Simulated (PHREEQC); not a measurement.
PHREEQC input (ion-association model, phreeqc.dat):

```
SOLUTION 1
  temp 25
  units mmol/kgw
  pH 7 charge
  C(4) 0.96
  K 1.92
END
```

Output (species under 1e-12 mol/kgw left out):

```
Initial solution 1.

-----------------------------Solution composition------------------------------

	Elements           Molality       Moles

	C(4)              9.600e-04   9.600e-04
	K                 1.920e-03   1.920e-03

----------------------------Description of solution----------------------------

                                       pH  =  10.509      Charge balance
                                       pe  =   4.000
    Specific Conductance (µS/cm,  25°C)  = 298
                        Density (g/cm³)  =   0.99716
                               Volume (L)  =   1.00299
                        Activity of water  =   1.000
                 Ionic strength (mol/kgw)  =   2.535e-03
                       Mass of water (kg)  =   1.000e+00
                 Total alkalinity (eq/kg)  =   1.920e-03
                       Total CO2 (mol/kg)  =   9.600e-04
                       Temperature (°C)  =  25.00
                  Electrical balance (eq)  =   2.166e-15
 Percent error, 100*(Cat-|An|)/(Cat+|An|)  =   0.00
                               Iterations  =   8
                                  Total H  = 1.110131e+02
                                  Total O  = 5.550944e+01

----------------------------Distribution of species----------------------------

                                               Log       Log       Log    mole V
   Species          Molality    Activity  Molality  Activity     Gamma  cm³/mol

   OH-             3.453e-04   3.265e-04    -3.462    -3.486    -0.024     -4.09
   H+              3.263e-11   3.100e-11   -10.486   -10.509    -0.022      0.00
   H2O             5.551e+01   9.999e-01     1.744    -0.000     0.000     18.07
C(4)          9.600e-04
   CO3-2           6.147e-04   4.948e-04    -3.211    -3.306    -0.094     -5.20
   HCO3-           3.452e-04   3.270e-04    -3.462    -3.485    -0.024     24.70
   CO2             2.278e-08   2.279e-08    -7.642    -7.642     0.000     34.43
K             1.920e-03
   K+              1.920e-03   1.816e-03    -2.717    -2.741    -0.024      9.03

------------------------------Saturation indices-------------------------------

  Phase               SI** log IAP   log K(298 K,   1 atm)

  CO2(g)           -6.17     -7.64   -1.47  CO2
  H2(g)           -29.07    -32.17   -3.10  H2
  H2O(g)           -1.50     -0.00    1.50  H2O
  O2(g)           -25.15    -28.05   -2.89  O2

**For a gas, SI = log10(fugacity). Fugacity = pressure * phi / 1 atm.
  For ideal gases, phi = 1.
```

No solid was allowed to form. Rows of some solids may be left out of the saturation table. The pe isn't typed and stays at its default of 4, so the indices of metals, sulfur and redox gases mean little.
